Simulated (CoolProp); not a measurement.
n-dodecane at 298.15 K and 0.163 MPa flows at 0.47 m/s in a round tube of 25 mm bore and 45 µm roughness, fully developed (64/Re and Nu = 3.66 if laminar; Colebrook and Gnielinski if turbulent). Each further row changes one setting.

Values from CoolProp's reference Helmholtz-energy equation of state, Lemmon 2004. It is a short technical equation, of lower accuracy than the large ones.

```tsv
case	Reynolds number	Darcy friction factor	pressure drop (Pa/m)	heat-transfer coefficient (W/(m² K))	mass flow (kg/h)
as stated	6440	0.0370	122	435	619
velocity 0.94 m/s	12900	0.0318	420	871	1240
diameter 50 mm	12900	0.0304	50.1	424	2480
```

Viscosity comes from a separate model (Huber 2004). Thermal conductivity comes from a separate model (Huber 2004).
